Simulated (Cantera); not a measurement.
Input (Python, Cantera) and output of one run.

```python
import numpy as np
import cantera as ct

gas_names = """
    C CCL CCL2 CCL3 CCL4 CH CHCL CHCL3 CH2 CH2CL2 CH3 CH3CL CH4 C2 C2CL2 C2CL4 C2CL6 C2H C2HCL
    C2H2,acetylene C2H2,vinylidene C2H3,vinyl C2H4 C2H5 C2H6 C3 C3H3,propargyl C3H4,allene C3H4,propyne
    C3H4,cyclo- C3H5,allyl C3H6,propylene C3H6,cyclo- C3H7,n-propyl C3H7,i-propyl C3H8 C4 C4H2
    C4H4,1,3-cyclo- C4H6,butadiene C4H6,2-butyne C4H6,cyclo- C4H8,1-butene C4H8,cis2-buten
    C4H8,tr2-butene C4H8,isobutene C4H8,cyclo- C4H9,n-butyl C4H9,i-butyl C4H9,s-butyl C4H9,t-butyl
    C4H10,isobutane C4H10,n-butane C5 C5H6,1,3cyclo- C5H8,cyclo- C5H10,1-pentene C5H10,cyclo-
    C5H11,pentyl C5H11,t-pentyl C5H12,n-pentane C5H12,i-pentane CH3C(CH3)2CH3 C6H2 C6H5,phenyl C6H6
    C6H10,cyclo- C6H12,1-hexene C6H12,cyclo- C6H13,n-hexyl C7H7,benzyl C7H8 C7H14,1-heptene
    C7H15,n-heptyl C7H16,n-heptane C8H8,styrene C8H10,ethylbenz C8H16,1-octene C8H17,n-octyl
    C8H18,isooctane C8H18,n-octane C9H19,n-nonyl C10H8,naphthale C10H21,n-decyl C12H9,o-bipheny
    C12H10,bipheny CL CL2 H HCL H2 Si SiC SiC2 SiC4H12 SiCL SiCL2 SiCL3 SiCL4 SiH SiHCL3 SiH2 SiH2CL2
    SiH3 SiH3CL SiH4 Si2 Si2C Si3
""".split()
cond_names = """
    C(gr) C6H6(L) C7H8(L) C8H18(L),n-octa Si(cr) Si(L) SiC(b)
""".split()


def load(file, names, dense=False):
    # The tables refer to 1 bar. Condensed volumes are neglected.
    table = {s.name: s for s in ct.Species.list_from_file(file)}
    out = []
    for n in names:
        d = dict(table[n].input_data)
        d["thermo"] = dict(d["thermo"], **{"reference-pressure": 1e5})
        if dense:
            d["equation-of-state"] = {"model": "constant-volume", "density": "1e6 g/cm^3"}
        out.append(ct.Species.from_dict(d))
    return out


gas = ct.Solution(thermo="ideal-gas", species=load("nasa_gas.yaml", gas_names))
cond = {s.name: ct.Solution(thermo="fixed-stoichiometry", species=[s], name=s.name)
        for s in load("nasa_condensed.yaml", cond_names, dense=True)}
atoms = {
    'SiCl4': {'Si': 1, 'CL': 4},
    'C3H8': {'C': 3, 'H': 8},
    'H2': {'H': 2},
    'CH4': {'C': 1, 'H': 4},
}
top_T = {'C(gr)': 4500, 'SiC(b)': 3050}  # K; cautious upper limits of use, not melting points


def equilibrate(T, P, feed):
    n = {}
    for name, mol in feed.items():
        for a, k in atoms[name].items():
            n[a] = n.get(a, 0.0) + k * mol
    gas.TPX = T, P, n
    mass = sum(n.values()) * gas.mean_molecular_weight
    gas.equilibrate("TP")
    valid = [c for c in cond.values() if c.min_temp <= T <= top_T.get(c.name, c.max_temp)]
    mix = ct.Mixture([(gas, mass / gas.mean_molecular_weight)] + [(c, 0.0) for c in valid])
    mix.T, mix.P = T, P
    mix.equilibrate("TP", solver="vcs", rtol=1e-11, max_steps=5000)
    return mix


results = []
T = 1573  # K
P = 7700  # Pa
for m in [64, 98, 150, 230, 350, 540, 840, 1300, 2000]:
    feed = {'SiCl4': 1, 'C3H8': 0.44, 'H2': m, 'CH4': 0.021}  # mol
    mix = equilibrate(T, P, feed)
    results.append((T, P, feed, dict(zip(mix.species_names, mix.species_moles))))

top = {s: max(r[3][s] / sum(r[3][g] for g in gas_names) for r in results) for s in gas_names}
cols = sorted((s for s in top if top[s] > 1e-06), key=lambda s: -top[s])[:5]
seen = [c for c in cond_names if any(r[3].get(c, 0) > 1e-12 for r in results)]
print("log10 of partial pressures in bar; condensed amounts in mol")
print(f"{'n(H2)':>10s}" + "".join(f"{s[:9]:>10s}" for s in cols + seen))
for T, P, feed, n in results:
    ng = sum(n[g] for g in gas_names)
    print(f"{feed['H2']:10.4g}" + "".join(f"{np.log10(max(n[s] / ng * P / 1e5, 1e-99)):10.3f}" for s in cols)
          + "".join(f"{n.get(c, 0):10.4g}" for c in seen))
```

Output:

```
log10 of partial pressures in bar; condensed amounts in mol
     n(H2)        H2       HCL         H       CH4     SiCL2     C(gr)    SiC(b)
        64    -1.140    -2.345    -4.961    -5.016    -5.039    0.3382    0.9917
        98    -1.131    -2.520    -4.956    -4.999    -5.399     0.329    0.9946
       150    -1.125    -2.699    -4.953    -4.987    -5.763    0.3176    0.9965
       230    -1.121    -2.881    -4.951    -4.979    -6.130    0.3017    0.9977
       350    -1.119    -3.061    -4.950    -4.974    -6.492    0.2789    0.9985
       540    -1.117    -3.247    -4.949    -4.970    -6.867    0.2436     0.999
       840    -1.116    -3.438    -4.949    -4.968    -7.250    0.1883    0.9993
      1300    -1.115    -3.627    -4.948    -4.966    -7.628    0.1037    0.9995
      2000    -1.115    -3.813    -4.948    -4.990    -7.977         0    0.9996
```

Method: chemical equilibrium by Gibbs-energy minimisation in Cantera with the NASA 1993 tables (ideal gas, pure condensed phases).
